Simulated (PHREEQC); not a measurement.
Part of a PHREEQC output (ion-association model, phreeqc.dat) (species under 1e-09 mol/kgw left out):

```
Initial solution 1.

-----------------------------Solution composition------------------------------

	Elements           Molality       Moles

	K                 1.300e-02   1.300e-02
	P                 8.600e-03   8.600e-03

----------------------------Description of solution----------------------------

                                       pH  =   7.055      Charge balance
                                       pe  =   4.000
    Specific Conductance (µS/cm,  25°C)  = 1368
                        Density (g/cm³)  =   0.99809
                               Volume (L)  =   1.00326
                        Activity of water  =   1.000
                 Ionic strength (mol/kgw)  =   1.727e-02
                       Mass of water (kg)  =   1.000e+00
                 Total alkalinity (eq/kg)  =   4.400e-03
                       Temperature (°C)  =  25.00
                  Electrical balance (eq)  =   5.129e-15
 Percent error, 100*(Cat-|An|)/(Cat+|An|)  =   0.00
                               Iterations  =   7
                                  Total H  = 1.110252e+02
                                  Total O  = 5.554062e+01

----------------------------Distribution of species----------------------------

                                               Log       Log       Log    mole V
   Species          Molality    Activity  Molality  Activity     Gamma  cm³/mol

   OH-             1.312e-07   1.147e-07    -6.882    -6.940    -0.058     -4.00
   H+              9.856e-08   8.819e-08    -7.006    -7.055    -0.048      0.00
   H2O             5.551e+01   9.996e-01     1.744    -0.000     0.000     18.07
K             1.300e-02
   K+              1.293e-02   1.132e-02    -1.888    -1.946    -0.058      9.09
   KHPO4-          6.525e-05   5.758e-05    -4.185    -4.240    -0.054     38.22
P             8.600e-03
   HPO4-2          4.335e-03   2.609e-03    -2.363    -2.584    -0.221      7.09
   H2PO4-          4.200e-03   3.706e-03    -2.377    -2.431    -0.054     33.32
   KHPO4-          6.525e-05   5.758e-05    -4.185    -4.240    -0.054     38.22
   H3PO4           4.793e-08   4.812e-08    -7.319    -7.318     0.002     47.41
   PO4-3           4.359e-08   1.334e-08    -7.361    -7.875    -0.514    -22.41

------------------------------Saturation indices-------------------------------

  Phase               SI** log IAP   log K(298 K,   1 atm)

  H2(g)           -22.16    -25.26   -3.10  H2
  H2O(g)           -1.50     -0.00    1.50  H2O
  O2(g)           -38.97    -41.86   -2.89  O2

**For a gas, SI = log10(fugacity). Fugacity = pressure * phi / 1 atm.
  For ideal gases, phi = 1.
```

Task: What share of the P does its main species hold, and what mean charge does dissolved P carry?

Result: HPO4-2 holds 50 % of the P; over all its species the charge per P is -1.50.

No solid was allowed to form. Complexes and solids missing from the database can't appear. Rows of some solids may be left out of the saturation table. The pe isn't typed and stays at its default of 4, so the indices of metals, sulfur and redox gases mean little.
